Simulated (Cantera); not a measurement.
**Formation from one mole of O₂**

Cantera with NASA thermochemical tables; ideal gases at 1 bar, condensed phases pure. Values are per mole of reaction as written; species without (g) are pure solids or liquids, kept so even where they would boil at 1 bar.

2 Ba + O₂(g) = 2 BaO

```
T (K)  ΔH° (kJ)  ΔS° (J/K)  ΔG° (kJ)  log10 K
-----  --------  ---------  --------  -------
300     -1096.2     -185.7   -1040.5   181.17
375     -1095.5     -183.5   -1026.7   143.01
400     -1095.2     -182.9   -1022.1   133.47
425     -1095.0     -182.3   -1017.5   125.06
450     -1094.8     -181.7   -1013.0   117.58
475     -1094.5     -181.2   -1008.5   110.89
500     -1094.3     -180.7   -1003.9   104.88
525     -1094.0     -180.2    -999.4    99.43
550     -1093.8     -179.8    -994.9    94.49
575     -1093.6     -179.4    -990.4    89.97
600     -1093.4     -179.1    -985.9    85.83
625     -1093.2     -178.8    -981.5    82.02
```

2 Pb + O₂(g) = 2 PbO(g)

```tsv
T (K)	ΔH° (kJ)	ΔS° (J/K)	ΔG° (kJ)	log10 K	condensed phases
300	140.6	145.2	97.0	-16.89	Pb(s)
375	139.2	141.3	86.2	-12.01	Pb(s)
400	138.8	140.2	82.7	-10.80	Pb(s)
425	138.4	139.1	79.2	-9.74	Pb(s)
450	137.9	138.1	75.8	-8.79	Pb(s)
475	137.5	137.2	72.3	-7.95	Pb(s)
500	137.0	136.2	68.9	-7.20	Pb(s)
525	136.6	135.3	65.5	-6.52	Pb(s)
550	136.1	134.4	62.1	-5.90	Pb(s)
575	135.6	133.6	58.8	-5.34	Pb(s)
600	135.1	132.8	55.5	-4.83	Pb(s)
625	125.0	115.8	52.5	-4.39	Pb(l)
```

4 Li + O₂(g) = 2 Li₂O

| T (K) | ΔH° (kJ) | ΔS° (J/K) | ΔG° (kJ) | log10 K | condensed phases |
|---|---|---|---|---|---|
| 300 | -1197.4 | -245.9 | -1123.7 | 195.65 | Li(s), Li₂O(s) |
| 375 | -1198.7 | -249.5 | -1105.1 | 153.93 | Li(s), Li₂O(s) |
| 400 | -1199.0 | -250.4 | -1098.8 | 143.49 | Li(s), Li₂O(s) |
| 425 | -1199.3 | -251.2 | -1092.6 | 134.28 | Li(s), Li₂O(s) |
| 450 | -1199.7 | -252.0 | -1086.3 | 126.09 | Li(s), Li₂O(s) |
| 475 | -1212.1 | -279.3 | -1079.4 | 118.70 | Li(l), Li₂O(s) |
| 500 | -1212.4 | -280.0 | -1072.4 | 112.03 | Li(l), Li₂O(s) |
| 525 | -1212.7 | -280.5 | -1065.4 | 106.00 | Li(l), Li₂O(s) |
| 550 | -1212.9 | -280.8 | -1058.4 | 100.52 | Li(l), Li₂O(s) |
| 575 | -1213.0 | -281.1 | -1051.4 | 95.51 | Li(l), Li₂O(s) |
| 600 | -1213.1 | -281.2 | -1044.3 | 90.92 | Li(l), Li₂O(s) |
| 625 | -1213.1 | -281.3 | -1037.3 | 86.69 | Li(l), Li₂O(s) |

1.333 B + O₂(g) = 0.6667 B₂O₃(g)

```json
[
 {"T (K)": "300", "ΔH° (kJ)": "-557.3", "ΔS° (J/K)": "-23.7", "ΔG° (kJ)": "-550.2", "log10 K": "95.80"},
 {"T (K)": "375", "ΔH° (kJ)": "-557.3", "ΔS° (J/K)": "-23.8", "ΔG° (kJ)": "-548.4", "log10 K": "76.39"},
 {"T (K)": "400", "ΔH° (kJ)": "-557.4", "ΔS° (J/K)": "-23.9", "ΔG° (kJ)": "-547.8", "log10 K": "71.54"},
 {"T (K)": "425", "ΔH° (kJ)": "-557.4", "ΔS° (J/K)": "-24.0", "ΔG° (kJ)": "-547.2", "log10 K": "67.25"},
 {"T (K)": "450", "ΔH° (kJ)": "-557.4", "ΔS° (J/K)": "-24.0", "ΔG° (kJ)": "-546.6", "log10 K": "63.45"},
 {"T (K)": "475", "ΔH° (kJ)": "-557.5", "ΔS° (J/K)": "-24.2", "ΔG° (kJ)": "-546.0", "log10 K": "60.04"},
 {"T (K)": "500", "ΔH° (kJ)": "-557.5", "ΔS° (J/K)": "-24.3", "ΔG° (kJ)": "-545.4", "log10 K": "56.98"},
 {"T (K)": "525", "ΔH° (kJ)": "-557.6", "ΔS° (J/K)": "-24.4", "ΔG° (kJ)": "-544.8", "log10 K": "54.20"},
 {"T (K)": "550", "ΔH° (kJ)": "-557.7", "ΔS° (J/K)": "-24.5", "ΔG° (kJ)": "-544.2", "log10 K": "51.68"},
 {"T (K)": "575", "ΔH° (kJ)": "-557.8", "ΔS° (J/K)": "-24.7", "ΔG° (kJ)": "-543.6", "log10 K": "49.38"},
 {"T (K)": "600", "ΔH° (kJ)": "-557.8", "ΔS° (J/K)": "-24.8", "ΔG° (kJ)": "-543.0", "log10 K": "47.27"},
 {"T (K)": "625", "ΔH° (kJ)": "-557.9", "ΔS° (J/K)": "-24.9", "ΔG° (kJ)": "-542.3", "log10 K": "45.33"}
]
```
